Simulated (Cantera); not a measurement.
Feed: 1 mol acetone, 0.22 mol NH3, equilibrated at 13.3 mbar.

Cantera equilibrium calculation (NASA polynomials, part measured and part estimated; ideal gas, pure solids and liquids). Candidate condensed phases: C, C6H6, C7H8, C8H18, H2O; 136 gas species. The feed counts by its element totals alone. Kinetics and transport are ignored. All values below are at 2123 K.

Base state: H2 0.724, CO 0.222, H 0.0264, N2 0.0228, HCN 0.00299, C2H2 (acetylene) 0.00120, HNC 0.000210 (mole fractions); condensed: C(graphite).

**Question.** What changes in the equilibrium state with this change: NH3 from 0.22 to 0.019 mol?

**Answer.** 
| species | before | after |
|---|---|---|
| H2 | 0.724 | 0.725 |
| CO | 0.222 | 0.244 |
| H | 0.0264 | 0.0265 |
| N2 | 0.0228 | 0.00186 |
| HCN | 0.00299 | 0.000855 |
| HNC | 0.000210 | 5.99e-5 |
| C2H2 (acetylene) | 0.00120 | 0.00120 |
| C(graphite), mol | 1.97 | 1.99 |

**Question.** What changes in the equilibrium state with this change: NH3 from 0.22 to 0.12 mol?

**Answer.** 
```json
[
 {"species": "H2", "before": "0.724", "after": "0.724"},
 {"species": "CO", "before": "0.222", "after": "0.233"},
 {"species": "H", "before": "0.0264", "after": "0.0264"},
 {"species": "N2", "before": "0.0228", "after": "0.0128"},
 {"species": "HCN", "before": "0.00299", "after": "0.00224"},
 {"species": "HNC", "before": "0.000210", "after": "0.000157"},
 {"species": "C2H2 (acetylene)", "before": "0.00120", "after": "0.00120"},
 {"species": "C(graphite), mol", "before": "1.97", "after": "1.98"}
]
```
